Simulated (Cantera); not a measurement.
# Premixed flame

A freely propagating, adiabatic, planar premixed flame of C2H4 : O2 : N2 = 1 : 3.16 : 11.9 (molar parts), unburnt at 550 K and 1.00 bar; multicomponent transport, grid criteria slope 0.08 and curve 0.16, no radiation.

Detailed kinetics in Cantera: GRI-Mech 3.0 (53 species, 325 reactions). GRI-Mech 3.0 was tuned for natural gas; its chemistry of ethylene as a main component is partial and can be far from experiment. Burning velocities carry a grid error of a few per cent, more on coarse grids.

| z (mm) | T (K) | u (m/s) | x C2H4 | x O2 | x HCO | x N2O | x CH2O | x CH3 |
|---|---|---|---|---|---|---|---|---|
| -0.734 | 550 | 2.18 | 0.0623 | 0.197 | <1e-8 | <1e-8 | 1.25e-8 | <1e-8 |
| -0.489 | 550 | 2.19 | 0.0622 | 0.197 | <1e-8 | <1e-8 | 4.91e-7 | 2.92e-8 |
| -0.367 | 551 | 2.19 | 0.0621 | 0.196 | <1e-8 | <1e-8 | 4.11e-6 | 1.61e-7 |
| -0.245 | 562 | 2.24 | 0.0618 | 0.195 | <1e-8 | <1e-8 | 4.29e-5 | 1.11e-6 |
| -0.122 | 769 | 3.10 | 0.0548 | 0.178 | 3.20e-6 | <1e-8 | 0.000960 | 0.000121 |
| -0.0612 | 1182 | 4.86 | 0.0351 | 0.141 | 6.48e-5 | <1e-8 | 0.00178 | 0.000717 |
| 0 | 1614 | 6.76 | 0.0107 | 0.0957 | 0.000151 | 3.05e-8 | 0.000862 | 0.000986 |
| 0.0612 | 1851 | 7.81 | 0.00111 | 0.0646 | 7.23e-5 | 6.99e-8 | 0.000218 | 0.000318 |
| 0.122 | 1923 | 8.11 | 4.41e-5 | 0.0498 | 1.01e-5 | 1.09e-7 | 2.60e-5 | 3.17e-5 |
| 0.245 | 1973 | 8.28 | 4.20e-8 | 0.0398 | 1.88e-7 | 1.39e-7 | 1.37e-7 | 1.74e-7 |
| 0.489 | 2037 | 8.49 | <1e-8 | 0.0344 | 9.92e-8 | 1.38e-7 | <1e-8 | <1e-8 |
| 0.979 | 2118 | 8.77 | <1e-8 | 0.0314 | 6.66e-8 | 1.44e-7 | <1e-8 | <1e-8 |
| 1.96 | 2212 | 9.10 | <1e-8 | 0.0286 | 3.87e-8 | 1.62e-7 | <1e-8 | <1e-8 |
x: mole fraction of selected species; z is measured from the peak of heat release.

The laminar burning velocity is 218 cm/s. The thermal thickness is 0.245 mm and the peak x(HCO) is 0.000151. The peak x(CH2O) comes out as 0.00180. The peak x(CH3) is 0.00104 and the grid points is 159.
